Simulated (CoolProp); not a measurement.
The fluid at 339.45 K and 0.627 MPa is throttled through a valve to 0.166 MPa with no heat exchange. The same conditions are run with several fluids, on thermodynamics alone (safety and materials aside).

Values from CoolProp's reference Helmholtz-energy equation of state of each fluid (CHF3 (R23): Penoncello 2003; ethane: Bücker 2006; hydrogen chloride: Thol 2018; fluoroethane (R161): Wu 2012; C2F6 (R116): Lemmon 2006).

```csv
fluid,temperature change (K),final density (kg/m³)
CHF3 (R23),-4.1,?
ethane,-3.7,1.80
hydrogen chloride,-5.4,?
fluoroethane (R161),?,2.94
C2F6 (R116),-2.8,?
```

Problem. What belongs in the gaps?

Solution. 
- CHF3 (R23), final density (kg/m³): 4.20
- hydrogen chloride, final density (kg/m³): 2.19
- fluoroethane (R161), temperature change (K): -6.9
- C2F6 (R116), final density (kg/m³): 8.28
